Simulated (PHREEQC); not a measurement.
Model water analysis in mmol/kgw, 25 °C, pH 6.39, pe -1.2:

| constituent | mmol/kgw |
|---|---|
| Na | 3.7 |
| K | 0.315 |
| Ca | 1.44 |
| Mg | 1.75 |
| Cl | 2.13 |
| S(6) | 0.121 |
| Alkalinity (meq/kgw) | 8.08 |
| Mn(2) | 0.047 |
| Ba | 0.02 |
| Sr | 0.00114 |

Valence states are taken as typed.

Computed with PHREEQC (ion-association model, wateq4f.dat).

This is a speciation only: nothing precipitates in the calculation.

Question: What charge-balance error does the model give?

Answer: charge-balance error 0.4 %.

Question: In which forms is Ca present?

Answer: Ca+2 93 %, CaHCO3+ 5.9 %, CaSO4 0.7 % of the Ca.

The solution is supersaturated, for example in Barite, Rhodochrosite, so a real one may precipitate; this is no full list. Species that the database lacks are ignored.
